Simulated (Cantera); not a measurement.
A Cantera script and what it prints.

```python
import numpy as np
import cantera as ct

gas_names = """
    H2 H2O2
""".split()
cond_names = """
    Cr2O3(s) Cr2O3(L) CrN(s) Cr2N(s)
""".split()


# ... load() reads the species with a 1 bar reference pressure and builds the phases ...
species = {s.name: s for s in load("nasa_gas.yaml", gas_names) + load("nasa_condensed.yaml", cond_names)}
# Each term lists the table entries of one substance; the one whose range holds T is used.
reactions = {
    '3 H2(g) + 2 Cr2O3 + 4 CrN = 3 H2O2(g) + 4 Cr2N':
        [(-3, ['H2']), (-2, ['Cr2O3(s)', 'Cr2O3(L)']), (-4, ['CrN(s)']), (3, ['H2O2']), (4, ['Cr2N(s)'])],
}


def pick(names, T):
    return next(species[n] for n in names if species[n].thermo.min_temp <= T <= species[n].thermo.max_temp)


results = []
for label, terms in reactions.items():
    print(label)
    print("     T/K   dH/kJ  dS/(J/K)   dG/kJ   log10 K")
    for T in [525, 625, 725, 825, 925, 1025, 1125, 1225, 1325]:
        used = [(nu, pick(names, T)) for nu, names in terms]
        dH = sum(nu * s.thermo.h(T) for nu, s in used) / 1e6
        dS = sum(nu * s.thermo.s(T) for nu, s in used) / 1e3
        dG = dH - T * dS / 1e3
        logK = -dG * 1e6 / (ct.gas_constant * T * np.log(10))
        results.append((label, T, dH, dS, dG, logK, [s.name for _, s in used]))
        print(f"{T:8g} {dH:8.1f} {dS:8.1f} {dG:8.1f} {logK:8.2f}")
```

It prints:

```
3 H2(g) + 2 Cr2O3 + 4 CrN = 3 H2O2(g) + 4 Cr2N
     T/K   dH/kJ  dS/(J/K)   dG/kJ   log10 K
     525   1808.8    211.9   1697.6  -168.89
     625   1803.8    203.1   1676.8  -140.14
     725   1799.6    196.8   1656.9  -119.37
     825   1796.3    192.6   1637.4  -103.67
     925   1794.2    190.1   1618.3   -91.38
    1025   1793.2    189.1   1599.3   -81.50
    1125   1793.2    189.1   1580.4   -73.38
    1225   1794.1    189.9   1561.5   -66.58
    1325   1795.9    191.3   1542.4   -60.81
```

Standard-state values (1 bar) from the NASA 1993 polynomials, evaluated with Cantera. Condensed species are held in their standard states even where they would react or evaporate.
